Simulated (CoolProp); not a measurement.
n-dodecane at 391.65 K and 5.08 MPa is throttled through a valve to 0.943 MPa with no heat exchange. Each further row changes one setting.

The numbers come from the reference Helmholtz-energy equation of state, Lemmon 2004 in CoolProp. It is a short technical equation, of lower accuracy than the large ones.

```
case                       temperature change (K)  final density (kg/m³)
-------------------------  ----------------------  ---------------------
as stated                                    +1.4                    676
outlet pressure 0.283 MPa                    +1.6                    675
outlet pressure 1.23 MPa                     +1.3                    676
```
